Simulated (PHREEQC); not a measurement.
Consider water at 25 °C with 0.0059 mol KH2PO4 and 0.011 mol (CH3)4NF per kg of water. Closed to the air; pH follows from the charge balance.

Equilibrium calculation in PHREEQC: ion-association model, phreeqc.dat.

```
quantity                   before    after
------------------------  -------  -------
pH                           5.25     4.92
ionic strength (mol/kgw)   0.0170  0.00705
HPO4-2 (mol/kgw)          9.36e-5  3.96e-5
H3PO4 (mol/kgw)           4.23e-6  9.39e-6
KHPO4- (mol/kgw)          6.45e-7  3.21e-7
```

### Question
Which change was made?
A. temperature from 25 to 70 °C
B. (CH3)4NF replaced by NaHF2 at the same molality
C. diluted 10-fold with water
D. (CH3)4NF from 0.011 to 0.0011 mol/kgw
E. (CH3)4NF replaced by Na2SiF6 at the same molality

### Answer
D, (CH3)4NF from 0.011 to 0.0011 mol/kgw

No solid was allowed to form. (CH3)4N+ isn't in the database: it is added as a free cation with an ion size of 4 Å.
